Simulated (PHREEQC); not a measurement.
Make-up at 20 °C: 4.6 mmol/kgw HF, 18 mmol/kgw (NH4)2SiF6 and 21 mmol/kgw HCl. Closed to the air; pH follows from the charge balance.

Equilibrium calculation in PHREEQC: ion-association model, phreeqc.dat.

**Question.** Give the saturation index SI = log(IAP/K) of Chalcedony (SiO2), SiO2(a) (SiO2), Quartz (SiO2), before anything precipitates. Which could form?

**Answer.** Chalcedony -0.08; SiO2(a) -0.94; Quartz +0.37. Supersaturated: Quartz. (pH 1.76.)

SiF6-2 is the database's only silicon fluoride.
